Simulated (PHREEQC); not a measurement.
PHREEQC input (ion-association model, phreeqc.dat):

```
SOLUTION 1
  temp 87
  units mmol/kgw
  pH 3.58
  pe 10.4
  Na 2.44
  K 1.83
  Ca 1.23
  Mg 1.98
  Cl 3.38
  S(6) 3.99
  Mn(2) 0.00579
  N(5) 0.176
  Cu(2) 0.0348
END
```

Output:

```
Initial solution 1.

-----------------------------Solution composition------------------------------

	Elements           Molality       Moles

	Ca                1.230e-03   1.230e-03
	Cl                3.380e-03   3.380e-03
	Cu(2)             3.480e-05   3.480e-05
	K                 1.830e-03   1.830e-03
	Mg                1.980e-03   1.980e-03
	Mn(2)             5.790e-06   5.790e-06
	N(5)              1.760e-04   1.760e-04
	Na                2.440e-03   2.440e-03
	S(6)              3.990e-03   3.990e-03

----------------------------Description of solution----------------------------

                                       pH  =   3.580
                                       pe  =  10.400
    Specific Conductance (µS/cm,  87°C)  = 3074
                        Density (g/cm³)  =   0.96793
                               Volume (L)  =   1.03390
                        Activity of water  =   1.000
                 Ionic strength (mol/kgw)  =   1.354e-02
                       Mass of water (kg)  =   1.000e+00
                 Total alkalinity (eq/kg)  =  -5.201e-04
                       Temperature (°C)  =  87.00
                  Electrical balance (eq)  =  -2.448e-04
 Percent error, 100*(Cat-|An|)/(Cat+|An|)  =  -1.38
                               Iterations  =   5
                                  Total H  = 1.110130e+02
                                  Total O  = 5.552270e+01

----------------------------Distribution of species----------------------------

                                               Log       Log       Log    mole V
   Species          Molality    Activity  Molality  Activity     Gamma  cm³/mol

   H+              2.950e-04   2.630e-04    -3.530    -3.580    -0.050      0.00
   OH-             1.518e-09   1.324e-09    -8.819    -8.878    -0.059     -4.87
   H2O             5.551e+01   9.998e-01     1.744    -0.000     0.000     18.63
Ca            1.230e-03
   Ca+2            9.929e-04   5.934e-04    -3.003    -3.227    -0.224    -18.72
   CaSO4           2.355e-04   2.363e-04    -3.628    -3.627     0.001      8.73
   CaHSO4+         1.594e-06   1.394e-06    -5.797    -5.856    -0.058     (0)
   CaOH+           4.280e-13   3.743e-13   -12.369   -12.427    -0.058     (0)
Cl            3.380e-03
   Cl-             3.378e-03   2.950e-03    -2.471    -2.530    -0.059     17.14
   CuCl+           1.767e-06   1.544e-06    -5.753    -5.811    -0.058     -7.70
   MnCl+           3.320e-08   2.915e-08    -7.479    -7.535    -0.056      0.45
   CuCl2           4.248e-09   4.262e-09    -8.372    -8.370     0.001     69.07
   MnCl2           3.742e-11   3.754e-11   -10.427   -10.426     0.001     45.59
   CuCl3-          1.267e-13   1.107e-13   -12.897   -12.956    -0.058     (0)
   MnCl3-          3.473e-14   3.050e-14   -13.459   -13.516    -0.056     39.52
   CuCl4-2         9.036e-18   5.373e-18   -17.044   -17.270    -0.226     (0)
Cu(2)         3.480e-05
   Cu+2            2.606e-05   1.576e-05    -4.584    -4.803    -0.219    -28.30
   CuSO4           6.965e-06   6.986e-06    -5.157    -5.156     0.001     17.18
   CuCl+           1.767e-06   1.544e-06    -5.753    -5.811    -0.058     -7.70
   CuCl2           4.248e-09   4.262e-09    -8.372    -8.370     0.001     69.07
   CuOH+           6.851e-10   5.989e-10    -9.164    -9.223    -0.058     (0)
   Cu2(OH)2+2      4.382e-11   2.564e-11   -10.358   -10.591    -0.233     (0)
   Cu(OH)2         4.741e-12   4.756e-12   -11.324   -11.323     0.001     (0)
   CuCl3-          1.267e-13   1.107e-13   -12.897   -12.956    -0.058     (0)
   CuCl4-2         9.036e-18   5.373e-18   -17.044   -17.270    -0.226     (0)
   Cu(OH)3-        1.246e-21   1.089e-21   -20.905   -20.963    -0.058     (0)
   Cu(OH)4-2       1.412e-30   8.261e-31   -29.850   -30.083    -0.233     (0)
H(0)          9.284e-32
   H2              4.642e-32   4.656e-32   -31.333   -31.332     0.001     28.57
K             1.830e-03
   K+              1.784e-03   1.556e-03    -2.749    -2.808    -0.059     10.10
   KSO4-           4.638e-05   4.080e-05    -4.334    -4.389    -0.056     33.80
Mg            1.980e-03
   Mg+2            1.096e-03   6.616e-04    -2.960    -3.179    -0.219    -24.06
   MgSO4           8.835e-04   8.863e-04    -3.054    -3.052     0.001      7.08
   MgOH+           1.065e-09   9.405e-10    -8.973    -9.027    -0.054     (0)
Mn(2)         5.790e-06
   Mn+2            4.013e-06   2.426e-06    -5.397    -5.615    -0.219    -20.80
   MnSO4           1.744e-06   1.750e-06    -5.758    -5.757     0.001      8.01
   MnCl+           3.320e-08   2.915e-08    -7.479    -7.535    -0.056      0.45
   MnCl2           3.742e-11   3.754e-11   -10.427   -10.426     0.001     45.59
   MnOH+           1.771e-11   1.555e-11   -10.752   -10.808    -0.056     (0)
   Mn(NO3)2        2.012e-13   2.019e-13   -12.696   -12.695     0.001     31.29
   MnCl3-          3.473e-14   3.050e-14   -13.459   -13.516    -0.056     39.52
   Mn(OH)3-        2.404e-30   2.111e-30   -29.619   -29.675    -0.056     (0)
N(5)          1.760e-04
   NO3-            1.760e-04   1.531e-04    -3.754    -3.815    -0.060     32.36
   Mn(NO3)2        2.012e-13   2.019e-13   -12.696   -12.695     0.001     31.29
Na            2.440e-03
   Na+             2.415e-03   2.117e-03    -2.617    -2.674    -0.057      0.30
   NaSO4-          2.545e-05   2.238e-05    -4.594    -4.650    -0.056      8.86
   NaOH            2.794e-22   2.802e-22   -21.554   -21.552     0.001     (0)
O(0)          1.405e-13
   O2              7.026e-14   7.048e-14   -13.153   -13.152     0.001     33.43
S(6)          3.990e-03
   SO4-2           2.565e-03   1.523e-03    -2.591    -2.817    -0.226     14.90
   MgSO4           8.835e-04   8.863e-04    -3.054    -3.052     0.001      7.08
   CaSO4           2.355e-04   2.363e-04    -3.628    -3.627     0.001      8.73
   HSO4-           2.234e-04   1.954e-04    -3.651    -3.709    -0.058     41.27
   KSO4-           4.638e-05   4.080e-05    -4.334    -4.389    -0.056     33.80
   NaSO4-          2.545e-05   2.238e-05    -4.594    -4.650    -0.056      8.86
   CuSO4           6.965e-06   6.986e-06    -5.157    -5.156     0.001     17.18
   MnSO4           1.744e-06   1.750e-06    -5.758    -5.757     0.001      8.01
   CaHSO4+         1.594e-06   1.394e-06    -5.797    -5.856    -0.058     (0)

------------------------------Saturation indices-------------------------------

  Phase               SI** log IAP   log K(360 K,   1 atm)

  Gypsum           -1.27     -6.04   -4.78  CaSO4:2H2O
  H2(g)           -28.21    -31.33   -3.12  H2
  H2O(g)           -0.21     -0.00    0.21  H2O
  Halite           -6.82     -5.20    1.61  NaCl
  Hausmannite     -15.74     32.59   48.33  Mn3O4
  Manganite        -9.82     15.52   25.34  MnOOH
  O2(g)           -10.04    -13.15   -3.11  O2
  Pyrochroite     -13.66      1.54   15.20  Mn(OH)2
  Pyrolusite       -3.66     29.50   33.16  MnO2:H2O
  Sylvite          -6.49     -5.34    1.16  KCl

**For a gas, SI = log10(fugacity). Fugacity = pressure * phi / 1 atm.
  For ideal gases, phi = 1.
```

No solid was allowed to form. At this temperature some constants are extrapolated from 25 °C, and those without enthalpy data are left unchanged. Rows of some solids may be left out of the saturation table. Solids whose constants lack an enthalpy keep their 25 °C log K in the table.
